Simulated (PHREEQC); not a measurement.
Part of a PHREEQC output (ion-association model, wateq4f.dat) (species under 1e-09 mol/kgw left out):

```
Initial solution 1.

-----------------------------Solution composition------------------------------

	Elements           Molality       Moles

	Ca                2.894e-03   2.894e-03
	Cl                4.485e-03   4.485e-03
	K                 2.583e-03   2.583e-03
	Mg                1.164e-03   1.164e-03
	Mn(2)             5.898e-04   5.898e-04
	Na                1.185e-02   1.185e-02  Charge balance
	Ni                4.803e-05   4.803e-05
	S(6)              9.764e-03   9.764e-03

----------------------------Description of solution----------------------------

                                       pH  =   3.940
                                       pe  =   8.700
                        Activity of water  =   0.999
                 Ionic strength (mol/kgw)  =   3.192e-02
                       Mass of water (kg)  =   1.000e+00
                 Total alkalinity (eq/kg)  =  -1.870e-04
                       Temperature (°C)  =  25.00
                  Electrical balance (eq)  =   9.714e-17
 Percent error, 100*(Cat-|An|)/(Cat+|An|)  =   0.00
                               Iterations  =   9
                                  Total H  = 1.110126e+02
                                  Total O  = 5.554527e+01

----------------------------Distribution of species----------------------------

                                               Log       Log       Log    mole V
   Species          Molality    Activity  Molality  Activity     Gamma  cm³/mol

   H+              1.317e-04   1.148e-04    -3.880    -3.940    -0.060      0.00
   H2O             5.551e+01   9.995e-01     1.744    -0.000     0.000     18.07
Ca            2.894e-03
   Ca+2            2.018e-03   1.068e-03    -2.695    -2.972    -0.277     (0)
   CaSO4           8.755e-04   8.819e-04    -3.058    -3.055     0.003     (0)
   CaHSO4+         7.009e-07   5.932e-07    -6.154    -6.227    -0.072     (0)
Cl            4.485e-03
   Cl-             4.481e-03   3.769e-03    -2.349    -2.424    -0.075     (0)
   MnCl+           4.082e-06   3.470e-06    -5.389    -5.460    -0.070     (0)
   NiCl+           1.945e-07   1.647e-07    -6.711    -6.783    -0.072     (0)
   MnCl2           5.668e-09   5.709e-09    -8.247    -8.243     0.003     (0)
   NiCl2           2.237e-09   2.253e-09    -8.650    -8.647     0.003     (0)
K             2.583e-03
   K+              2.511e-03   2.112e-03    -2.600    -2.675    -0.075     (0)
   KSO4-           7.206e-05   6.144e-05    -4.142    -4.212    -0.069     (0)
Mg            1.164e-03
   Mg+2            7.666e-04   4.125e-04    -3.115    -3.385    -0.269     (0)
   MgSO4           3.974e-04   4.004e-04    -3.401    -3.398     0.003     (0)
Mn(2)         5.898e-04
   Mn+2            4.205e-04   2.260e-04    -3.376    -3.646    -0.270     (0)
   MnSO4           1.652e-04   1.664e-04    -3.782    -3.779     0.003     (0)
   MnCl+           4.082e-06   3.470e-06    -5.389    -5.460    -0.070     (0)
   MnCl2           5.668e-09   5.709e-09    -8.247    -8.243     0.003     (0)
Na            1.185e-02
   Na+             1.161e-02   9.851e-03    -1.935    -2.007    -0.071     (0)
   NaSO4-          2.397e-04   2.044e-04    -3.620    -3.689    -0.069     (0)
Ni            4.803e-05
   Ni+2            3.389e-05   1.739e-05    -4.470    -4.760    -0.290     (0)
   NiSO4           1.394e-05   1.404e-05    -4.856    -4.853     0.003     (0)
   NiCl+           1.945e-07   1.647e-07    -6.711    -6.783    -0.072     (0)
   Ni(SO4)2-2      6.083e-09   3.122e-09    -8.216    -8.506    -0.290     (0)
   NiCl2           2.237e-09   2.253e-09    -8.650    -8.647     0.003     (0)
S(6)          9.764e-03
   SO4-2           7.945e-03   4.140e-03    -2.100    -2.383    -0.283     (0)
   CaSO4           8.755e-04   8.819e-04    -3.058    -3.055     0.003     (0)
   MgSO4           3.974e-04   4.004e-04    -3.401    -3.398     0.003     (0)
   NaSO4-          2.397e-04   2.044e-04    -3.620    -3.689    -0.069     (0)
   MnSO4           1.652e-04   1.664e-04    -3.782    -3.779     0.003     (0)
   KSO4-           7.206e-05   6.144e-05    -4.142    -4.212    -0.069     (0)
   HSO4-           5.456e-05   4.622e-05    -4.263    -4.335    -0.072     (0)
   NiSO4           1.394e-05   1.404e-05    -4.856    -4.853     0.003     (0)
   CaHSO4+         7.009e-07   5.932e-07    -6.154    -6.227    -0.072     (0)
   Ni(SO4)2-2      6.083e-09   3.122e-09    -8.216    -8.506    -0.290     (0)

------------------------------Saturation indices-------------------------------

  Phase               SI** log IAP   log K(298 K,   1 atm)

  Birnessite      -14.09     29.51   43.60  MnO2
  Brucite         -12.35      4.49   16.84  Mg(OH)2
  Bunsenite        -9.33      3.12   12.45  NiO
  Epsomite         -3.63     -5.77   -2.14  MgSO4:7H2O
  Gypsum           -0.77     -5.36   -4.58  CaSO4:2H2O
  H2(g)           -25.28    -28.43   -3.15  H2
  H2O(g)           -1.51     -0.00    1.51  H2O
  Halite           -6.01     -4.43    1.58  NaCl
  Hausmannite     -23.05     37.98   61.03  Mn3O4
  Manganite        -8.47     16.87   25.34  MnOOH
  Mirabilite       -5.28     -6.40   -1.11  Na2SO4:10H2O
  MnCl2:4H2O      -11.20     -8.49    2.71  MnCl2:4H2O
  MnSO4            -8.70     -6.03    2.67  MnSO4
  Morenosite       -4.78     -7.14   -2.36  NiSO4:7H2O
  Ni(OH)2          -7.68      3.12   10.80  Ni(OH)2
  Ni4(OH)6SO4     -29.78      2.22   32.00  Ni4(OH)6SO4
  Nsutite         -13.05     29.51   42.56  MnO2
  O2(g)           -32.63    -35.52   -2.89  O2
  Portlandite     -17.89      4.91   22.80  Ca(OH)2
  Pyrochroite     -10.97      4.23   15.20  Mn(OH)2
  Pyrolusite      -11.87     29.51   41.38  MnO2
  Retgersite       -5.10     -7.14   -2.04  NiSO4:6H2O
  Thenardite       -6.22     -6.40   -0.18  Na2SO4

**For a gas, SI = log10(fugacity). Fugacity = pressure * phi / 1 atm.
  For ideal gases, phi = 1.
```

### Question
What share of the Ni does its main species hold, and what mean charge does dissolved Ni carry?

### Answer
Ni+2 holds 71 % of the Ni; over all its species the charge per Ni is 1.41.

No solid was allowed to form. Rows of some solids may be left out of the saturation table.
